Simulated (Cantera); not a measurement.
What does this Cantera script print?

```python
import numpy as np
import cantera as ct

gas_names = """
    N2 NH3 H2
""".split()
cond_names = """
    B(b) B(L) BN(s)
""".split()


# ... load() reads the species with a 1 bar reference pressure and builds the phases ...
species = {s.name: s for s in load("nasa_gas.yaml", gas_names) + load("nasa_condensed.yaml", cond_names)}
# Each term lists the table entries of one substance; the one whose range holds T is used.
reactions = {
    '2 B + N2(g) = 2 BN':
        [(-2, ['B(b)', 'B(L)']), (-1, ['N2']), (2, ['BN(s)'])],
    '2 B + 2 NH3(g) = 3 H2(g) + 2 BN':
        [(-2, ['B(b)', 'B(L)']), (-2, ['NH3']), (3, ['H2']), (2, ['BN(s)'])],
}


def pick(names, T):
    return next(species[n] for n in names if species[n].thermo.min_temp <= T <= species[n].thermo.max_temp)


results = []
for label, terms in reactions.items():
    print(label)
    print("     T/K   dH/kJ  dS/(J/K)   dG/kJ   log10 K")
    for T in [1998, 2073, 2148, 2223, 2298, 2373, 2448, 2523, 2598]:
        used = [(nu, pick(names, T)) for nu, names in terms]
        dH = sum(nu * s.thermo.h(T) for nu, s in used) / 1e6
        dS = sum(nu * s.thermo.s(T) for nu, s in used) / 1e3
        dG = dH - T * dS / 1e3
        logK = -dG * 1e6 / (ct.gas_constant * T * np.log(10))
        results.append((label, T, dH, dS, dG, logK, [s.name for _, s in used]))
        print(f"{T:8g} {dH:8.1f} {dS:8.1f} {dG:8.1f} {logK:8.2f}")
```

Output:

```
2 B + N2(g) = 2 BN
     T/K   dH/kJ  dS/(J/K)   dG/kJ   log10 K
    1998   -496.4   -173.0   -150.8     3.94
    2073   -496.1   -172.8   -137.8     3.47
    2148   -495.8   -172.7   -124.9     3.04
    2223   -495.6   -172.6   -111.9     2.63
    2298   -495.4   -172.5    -99.0     2.25
    2373   -595.8   -215.2    -85.1     1.87
    2448   -595.9   -215.3    -68.9     1.47
    2523   -595.9   -215.3    -52.8     1.09
    2598   -596.0   -215.3    -36.6     0.74
2 B + 2 NH3(g) = 3 H2(g) + 2 BN
     T/K   dH/kJ  dS/(J/K)   dG/kJ   log10 K
    1998   -385.1     62.5   -510.0    13.33
    2073   -385.3     62.4   -514.7    12.97
    2148   -385.5     62.3   -519.4    12.63
    2223   -385.8     62.2   -524.0    12.31
    2298   -386.2     62.0   -528.7    12.02
    2373   -487.1     19.1   -532.4    11.72
    2448   -487.8     18.8   -533.8    11.39
    2523   -488.5     18.5   -535.2    11.08
    2598   -489.3     18.2   -536.6    10.79
```

Cantera with NASA thermochemical tables; ideal gases at 1 bar, condensed phases pure. Condensed species are held in their standard states even where they would react or evaporate.
